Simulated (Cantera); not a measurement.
Standard-state values (1 bar) from the NASA 1993 polynomials, evaluated with Cantera. Values are per mole of reaction as written; species without (g) are pure solids or liquids, kept so even where they would boil at 1 bar. NbO: taken at fixed stoichiometry.

Between 300 and 2598 K, where is each reaction favourable under standard conditions?
- NbO + 2 NO(g) ⇌ N2O(g) + NbO2
- Nb + NO(g) ⇌ NbO + N(g)
- 3 O(g) + 2 NbO ⇌ Nb2O5


- NbO + 2 NO(g) ⇌ N2O(g) + NbO2: ΔG° is -418 kJ at 300 K and -18 kJ at 2598 K; it stays negative (K > 1). ΔH° is -432 kJ and ΔS° -159 J/K at 2598 K.
- Nb + NO(g) ⇌ NbO + N(g): ΔG° is -24 kJ at 300 K and 38 kJ at 2598 K; it changes sign between 798 and 998 K. ΔH° is 71 kJ and ΔS° 13 J/K at 2598 K.
- 3 O(g) + 2 NbO ⇌ Nb2O5: ΔG° is -1676 kJ at 300 K and -700 kJ at 2598 K; it stays negative (K > 1). ΔH° is -1821 kJ and ΔS° -431 J/K at 2598 K.
